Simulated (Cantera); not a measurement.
# Premixed flame

A freely propagating, adiabatic, planar premixed flame of C₂H₄ : O₂ : N₂ = 1 : 2 : 8.4 (molar parts), unburnt at 375 K and 0.484 atm; mixture-averaged transport, grid criteria slope 0.08 and curve 0.16, no radiation.

Model: GRI-Mech 3.0 (53 species, 325 reactions), integrated in Cantera. GRI-Mech 3.0 was tuned for natural gas; its chemistry of ethylene as a main component is partial and can be far from experiment. Burning velocities carry a grid error of a few per cent, more on coarse grids.

```
z (mm)  T (K)  u (m/s)    x C₂H₄      x O₂    x C₂H₆    x CH₂O     x CH₂      x CO
------  -----  -------  --------  --------  --------  --------  --------  --------
-1.66     375    0.950    0.0877     0.175     <1e-8   1.34e-8     <1e-8   7.97e-7
-1.11     375    0.952    0.0875     0.175   3.17e-8   3.52e-7     <1e-8   1.42e-5
-0.831    377    0.960    0.0873     0.174   2.80e-7   2.84e-6     <1e-8   8.85e-5
-0.554    399     1.02    0.0863     0.172   5.45e-6   4.57e-5     <1e-8  0.000966
-0.277    695     1.82    0.0745     0.148  0.000231   0.00118   2.61e-7    0.0167
-0.138   1100     2.95    0.0516     0.110  0.000472   0.00216   8.08e-6    0.0456
0        1489     4.08    0.0237    0.0675  0.000205   0.00124   4.71e-5    0.0817
0.138    1753     4.88   0.00630    0.0363   2.94e-5  0.000408  0.000108     0.108
0.277    1904     5.33  0.000980    0.0179   2.30e-6  0.000157   9.98e-5     0.119
0.554    2011     5.62   1.03e-5   0.00415   2.16e-8   2.39e-5   2.21e-5     0.121
1.11     2040     5.68     <1e-8  0.000581     <1e-8   6.35e-7   6.82e-7     0.114
2.22     2051     5.70     <1e-8  0.000332     <1e-8     <1e-8     <1e-8     0.111
4.43     2062     5.73     <1e-8  0.000258     <1e-8     <1e-8     <1e-8     0.111
```
x: mole fraction of selected species; z is measured from the peak of heat release.

```json
{
 "laminar_burning_velocity": "94.9 cm/s",
 "thermal_thickness": "0.554 mm",
 "peak x(C₂H₆)": "0.000474",
 "peak x(CH₂O)": "0.00217",
 "peak x(CH₂)": "0.000115",
 "peak x(CO)": "0.122"
}
```
